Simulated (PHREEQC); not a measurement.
PHREEQC input (ion-association model, phreeqc.dat):

```
SOLUTION 1
  temp 20
  units mol/kgw
  pH 7 charge
  F 0.963
  Na 0.001
  Si 0.16
  Cl 0.074
END
```

Output (species under 1e-12 mol/kgw left out):

```
Initial solution 1.

-----------------------------Solution composition------------------------------

	Elements           Molality       Moles

	Cl                7.400e-02   7.400e-02
	F                 9.630e-01   9.630e-01
	Na                1.000e-03   1.000e-03
	Si                1.600e-01   1.600e-01

----------------------------Description of solution----------------------------

                                       pH  =   0.526      Charge balance
                                       pe  =   4.000
    Specific Conductance (µS/cm,  20°C)  = 88772
                        Density (g/cm³)  =   1.01529
                               Volume (L)  =   1.01049
                        Activity of water  =   0.989
                 Ionic strength (mol/kgw)  =   5.498e-01
                       Mass of water (kg)  =   1.000e+00
                 Total alkalinity (eq/kg)  =  -1.036e+00
                       Temperature (°C)  =  20.00
                  Electrical balance (eq)  =  -6.375e-11
 Percent error, 100*(Cat-|An|)/(Cat+|An|)  =  -0.00
                               Iterations  =  10
                                  Total H  = 1.114198e+02
                                  Total O  = 5.551189e+01

----------------------------Distribution of species----------------------------

                                               Log       Log       Log    mole V
   Species          Molality    Activity  Molality  Activity     Gamma  cm³/mol

   H+              3.902e-01   2.976e-01    -0.409    -0.526    -0.118      0.00
   H2O             5.551e+01   9.892e-01     1.744    -0.005     0.000     18.05
Cl            7.400e-02
   Cl-             7.400e-02   4.779e-02    -1.131    -1.321    -0.190     18.53
F             9.630e-01
   SiF6-2          1.586e-01   3.334e-02    -0.800    -1.477    -0.677     44.79
   HF              1.146e-02   1.301e-02    -1.941    -1.886     0.055     12.26
   F-              5.080e-05   3.186e-05    -4.294    -4.497    -0.203     -0.75
   HF2-            2.066e-06   1.525e-06    -5.685    -5.817    -0.132     22.45
   NaF             1.161e-08   1.318e-08    -7.935    -7.880     0.055      7.06
H(0)          1.162e-12
Na            1.000e-03
   Na+             1.000e-03   7.191e-04    -3.000    -3.143    -0.143     -0.84
   NaF             1.161e-08   1.318e-08    -7.935    -7.880     0.055      7.06
Si            1.600e-01
   SiF6-2          1.586e-01   3.334e-02    -0.800    -1.477    -0.677     44.79
   H4SiO4          1.419e-03   1.611e-03    -2.848    -2.793     0.055     52.53
   H3SiO4-         1.033e-12   6.668e-13   -11.986   -12.176    -0.190     28.47

------------------------------Saturation indices-------------------------------

  Phase               SI** log IAP   log K(293 K,   1 atm)

  Chalcedony        0.83     -2.78   -3.61  SiO2
  H2(g)            -9.09    -12.18   -3.09  H2
  H2O(g)           -1.64     -0.00    1.63  H2O
  Halite           -6.03     -4.46    1.57  NaCl
  O2(g)           -66.81    -69.67   -2.85  O2
  Quartz            1.27     -2.78   -4.06  SiO2
  SiO2(a)          -0.03     -2.78   -2.75  SiO2

**For a gas, SI = log10(fugacity). Fugacity = pressure * phi / 1 atm.
  For ideal gases, phi = 1.
```

Precipitation was switched off in this run. Examples of supersaturated solids here: Quartz (slow to form), Chalcedony (slow to form). Others may be too. SiF6-2 is the database's only silicon fluoride. Rows of some solids may be left out of the saturation table. The pe isn't typed and stays at its default of 4, so the indices of metals, sulfur and redox gases mean little. The printed conductance leaves out ions that have no diffusion coefficient in the database.
